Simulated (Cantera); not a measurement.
A closed system holds: 1 mol SiC, 0.038 mol CO₂, 1.2 mol N₂, at 1627 °C and 0.510 Torr.

Cantera equilibrium calculation (NASA polynomials, part measured and part estimated; ideal gas, pure solids and liquids). Candidate condensed phases: C, Si, SiC, SiO₂, Si₂N₂O, Si₃N₄; 34 gas species. The tables' values for SiN are old estimates; treat these amounts as uncertain. Kinetics and transport are ignored.

Base state: N₂ 0.936, CO 0.0467, SiO 0.0127, Si 0.00420, Si₂C 7.36e-5, SiN 3.55e-5, Si₂N 1.16e-5 (mole fractions); condensed: SiC(s).

Problem. What changes in the equilibrium state with this change: temperature from 1627 °C to 1252 °C?

Solution. 
```json
[
 {"species": "N₂", "before": "0.936", "after": "0.946"},
 {"species": "CO", "before": "0.0467", "after": "0.0486"},
 {"species": "SiO", "before": "0.0127", "after": "0.00501"},
 {"species": "Si", "before": "0.00420", "after": "1.53e-6"},
 {"species": "Si₂C", "before": "7.36e-5", "after": "2.83e-9"},
 {"species": "Si₂N", "before": "1.16e-5", "after": "3.84e-9"},
 {"species": "SiC(s), mol", "before": "0.978", "after": "0.977"},
 {"species": "Si₂N₂O(s), mol", "before": "0", "after": "0.00846"}
]
```
Mutual solubility and eutectic melting of coexisting phases are not modelled.
